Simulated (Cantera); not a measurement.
An adiabatic, constant-pressure homogeneous reactor starts with C₂H₄ : O₂ : N₂ = 1 : 4.92 : 14.8 (molar parts), equivalence ratio 0.61, at 1025 K and 1.80 bar. Integrator tolerance rtol = 1e-08.

Cantera simulation using GRI-Mech 3.0 (53 species, 325 reactions); the numbers are that mechanism's predictions, not measurements. GRI-Mech 3.0 was tuned for natural gas; its chemistry of ethylene as a main component is partial and can be far from experiment.

| quantity | before | after |
|---|---|---|
| time of steepest temperature rise | 66.6 ms | 60.0 µs |
| temperature at 0.200 s | 2495 K | 2648 K |
| equilibrium temperature | 2495 K | 2648 K |
| x(C₂H₄) at 0.200 s | <1e-12 (gas-phase equilibrium <1e-12) | <1e-12 (gas-phase equilibrium <1e-12) |
| x(O₂) at 0.200 s | 0.0859 (gas-phase equilibrium 0.0859) | 0.0851 (gas-phase equilibrium 0.0851) |
| x(HCO) at 0.200 s | 1.39e-9 (gas-phase equilibrium 1.39e-9) | 5.74e-9 (gas-phase equilibrium 5.74e-9) |
| x(CO) at 0.200 s | 0.00804 (gas-phase equilibrium 0.00804) | 0.0157 (gas-phase equilibrium 0.0157) |
| x(N₂O) at 0.200 s | 9.69e-7 (gas-phase equilibrium 9.69e-7) | 1.23e-6 (gas-phase equilibrium 1.23e-6) |

Problem. What was changed between the two runs?
(A) pressure from 1.80 bar to 1.01 bar
(B) initial temperature 1025 to 1075 K
(C) initial temperature 1025 to 1550 K
(D) initial temperature 1025 to 1325 K

Solution. D, initial temperature 1025 to 1325 K
